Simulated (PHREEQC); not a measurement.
A made-up water analysis in mg/L, 25 °C, pH 6.89, pe 10.6:

```csv
constituent,mg/L
Na,164
K,0.358
Ca,32.2
Mg,109
Cl,45.1
S(6) as SO4,11.2
Alkalinity as HCO3,681
O(0) (dissolved oxygen),0.768
Cd,0.357
Ba,1.32
Li,1.05
```

Valence states are taken as typed.

Equilibrium calculation in PHREEQC: ion-association model, phreeqc.dat.

**Question.** The ionic strength comes out as 0.0198 mol/kgw. What activity coefficients do Ba+2, K+, NaSO4-, Na+, Cl- get?

**Answer.** Ba+2 0.58, K+ 0.87, NaSO4- 0.88, Na+ 0.87, Cl- 0.87.

Precipitation was switched off in this run. The solution is supersaturated, for example in Otavite, Barite, so a real one may precipitate; this is no full list. Complexes and solids missing from the database can't appear. The database's cadmium carbonate complexes are estimates of doubtful size.
